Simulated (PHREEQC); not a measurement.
1 kg of water holding 0.38 mol MgCl2, 0.0098 mol NaCl, 0.0057 mol H3BO3 and 0.073 mol KCl is evaporated at 25 °C; the solids stay in contact with the brine. CO2 from the air is kept out. The run lets Bischofite, Brucite, Carnallite, Halite, Sylvite, Borax, Boric_acid,s, KB5O8:4H2O, K2B4O7:4H2O, NaBO2:4H2O, NaB5O8:5H2O, Teepleite, MgCl2_4H2O precipitate or redissolve, and no other solid.

The series has 17 steps of water left (kg), from 1 to 0.006134.

Computed with PHREEQC (Pitzer model, pitzer.dat).

Problem. Which solids form, in which order, and at which step of the series does each first stand?

Solution. Sylvite from water left = 0.09502 kg (pH 2.51), last present at water left = 0.09502 kg; Carnallite from water left = 0.07225 kg (pH 2.11); Halite from water left = 0.05648 kg (pH 1.41); Bischofite from water left = 0.0315 kg (pH 1.13); Boric_acid,s from water left = 0.0315 kg (pH 1.13).

Complexes and solids missing from the database can't appear.
